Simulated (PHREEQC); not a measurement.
Solution (25 °C): 2.1 mol NaCl and 0.445 mol NaHCO3 per kg of water. Closed to the air; pH follows from the charge balance.

Model: Pitzer model, pitzer.dat, run in PHREEQC.

### Question
Give the saturation index SI = log(IAP/K) of Trona (Na3H(CO3)2:2H2O), Nahcolite (NaHCO3), Natron (Na2CO3:10H2O), Halite (NaCl), before anything precipitates. Which could form?

### Answer
Trona -2.55; Nahcolite -0.08; Natron -2.60; Halite -1.21. All of them are undersaturated. (pH 7.49.)

In brines, pH and single-ion activities rest on the MacInnes convention.
